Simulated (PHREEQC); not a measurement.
# Metal-bearing waste water

Make-up at 25 °C: 0.026 mol MnSO4, 0.05 mol CaCl2, 0.018 mol H2SO4 and 0.098 mol NaCl per kg of water. Closed to the air; pH follows from the charge balance.

The numbers come from PHREEQC with the ion-association model, phreeqc.dat.

Each row changes one thing in this solution. This is a speciation only: nothing precipitates in the calculation.

```json
[
 {"case": "as made", "pH": "1.73", "ionic strength (mol/kgw)": "0.318", "Mn+2 (mol/kgw)": "0.0182", "SO4-2 (mol/kgw)": "0.0177", "HSO4- (mol/kgw)": "0.0107", "MnCl+ (mol/kgw)": "0.00393", "SI of Pyrochroite (Mn(OH)2)": "-14.03"},
 {"case": "diluted 10-fold with water", "pH": "2.57", "ionic strength (mol/kgw)": "0.0357", "Mn+2 (mol/kgw)": "0.00220", "SO4-2 (mol/kgw)": "0.00295", "HSO4- (mol/kgw)": "0.000467", "MnCl+ (mol/kgw)": "9.17e-5", "SI of Pyrochroite (Mn(OH)2)": "-13.00"},
 {"case": "NaCl left out", "pH": "1.74", "ionic strength (mol/kgw)": "0.216", "Mn+2 (mol/kgw)": "0.0188", "SO4-2 (mol/kgw)": "0.0166", "HSO4- (mol/kgw)": "0.0113", "MnCl+ (mol/kgw)": "0.00232", "SI of Pyrochroite (Mn(OH)2)": "-13.95"},
 {"case": "MnSO4 from 0.026 to 0.0052 mol/kgw", "pH": "1.66", "ionic strength (mol/kgw)": "…", "Mn+2 (mol/kgw)": "0.00384", "SO4-2 (mol/kgw)": "…", "HSO4- (mol/kgw)": "0.00673", "MnCl+ (mol/kgw)": "0.000881", "SI of Pyrochroite (Mn(OH)2)": "-14.84"},
 {"case": "CaCl2 left out", "pH": "…", "ionic strength (mol/kgw)": "0.193", "Mn+2 (mol/kgw)": "0.0176", "SO4-2 (mol/kgw)": "0.0209", "HSO4- (mol/kgw)": "0.0141", "MnCl+ (mol/kgw)": "0.00220", "SI of Pyrochroite (Mn(OH)2)": "-13.93"},
 {"case": "CaCl2 replaced by SrCl2 at the same molality", "pH": "1.71", "ionic strength (mol/kgw)": "0.319", "Mn+2 (mol/kgw)": "0.0182", "SO4-2 (mol/kgw)": "0.0178", "HSO4- (mol/kgw)": "0.0112", "MnCl+ (mol/kgw)": "0.00393", "SI of Pyrochroite (Mn(OH)2)": "-14.07"},
 {"case": "diluted 2-fold with water", "pH": "1.98", "ionic strength (mol/kgw)": "0.165", "Mn+2 (mol/kgw)": "0.00976", "SO4-2 (mol/kgw)": "0.0105", "HSO4- (mol/kgw)": "0.00448", "MnCl+ (mol/kgw)": "0.00131", "SI of Pyrochroite (Mn(OH)2)": "-13.72"}
]
```

Complete the blanks.


- MnSO4 from 0.026 to 0.0052 mol/kgw, ionic strength (mol/kgw): 0.279
- MnSO4 from 0.026 to 0.0052 mol/kgw, SO4-2 (mol/kgw): 0.00890
- CaCl2 left out, pH: 1.76

Some of these states are supersaturated (in Gypsum, Celestite, for instance).
